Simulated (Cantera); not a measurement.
## Thermodynamics of metals in furnace atmospheres, feed Fe + SO2 + H2

Input: 1 mol Fe, 0.072 mol SO2, 140 mol H2.

These are equilibrium values from Cantera (NASA tables, ideal gas, pure condensed phases), not measurements of a reactor. Candidate condensed phases: Fe, FeO, Fe(OH)2, Fe(OH)3, FeS, FeSO4, FeS2, Fe2O3, Fe2(SO4)3, Fe3O4, H2O, H2SO4, S; 22 gas species. FeS: taken at fixed stoichiometry. Rates play no part.

Stable condensed phases:

```
T in K \ P in Pa
              10      61     370    2200   13000   82000  500000 3000000
   1775        A       A       B       B       B       B       B       B
   1700        A       A       B       B       B       B       B       B
   1625        A       B       B       B       B       B       B       B
   1550        B       B       B       B       B       B       B       B
   1475        B       B       B       B       B       B       B       B
   1400        B       B       B       B       B       B       B       B
   1325        B       B       B       B       B       B       B       B
   1250        B       B       B       B       B       B       B       B
   1175        B       B       B       B       B       B       B       B
   1100        B       B       B       B       B       B       B       B
   1025        B       B       B       B       B       B       B       B
    950        B       B       B       B       B       B       B       B
    875        C       C       C       C       C       C       C       C
    800        C       C       C       C       C       C       C       C
```

A: gas only; B: Fe; C: Fe + FeS.
